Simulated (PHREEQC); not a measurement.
Predominance of As at 40 °C: total As 8e-05 mol/kgw, Cl 0.00028, in an inert sodium salt; pH is set by adding NaOH or an inert acid, and the ionic strength runs from 0.10 to 0.56 mol/kgw over the map. No CO2 enters from the air. The second axis is pe, inside the stability field of water, with full redox equilibrium. The run lets Arsenolite, As_native precipitate or redissolve, and no other solid.  Each point names the form that holds most of the As.

The numbers come from PHREEQC with the ion-association model, wateq4f.dat.

### Question
Which form predominates at each of these points? (1) pH 9, pe 0.5 (Eh 0.03 V); (2) pH 1, pe 17 (Eh 1.06 V); (3) pH 2, pe 3.5 (Eh 0.22 V); (4) pH 13, pe -7 (Eh -0.43 V); (5) pH 9, pe 6.5 (Eh 0.40 V).

### Answer
(1) HAsO4-2; (2) H3AsO4 (aq); (3) H3AsO3 (aq); (4) AsO4-3; (5) HAsO4-2.

Phases and species missing from the database can't appear, and slow reactions may keep a real system off this map. Constants without temperature data keep their 25 °C values here. Bromine and chlorine redox is not in the database.
